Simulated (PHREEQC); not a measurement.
# Hard or scaling water

A solution holds 0.12 mmol/kgw CaSO4, 10 mmol/kgw CO2 and 130 mmol/kgw NaCl, at 20 °C. Closed to the air; pH follows from the charge balance.

All values are PHREEQC results (ion-association model, phreeqc.dat), not measurements.

Task: Give the saturation index SI = log(IAP/K) of Halite (NaCl), Gypsum (CaSO4:2H2O), before anything precipitates. Which could form?

Result: Halite -3.58; Gypsum -4.25. All of them are undersaturated. (pH 4.17.)

A positive SI says that a solid can form, not how fast.
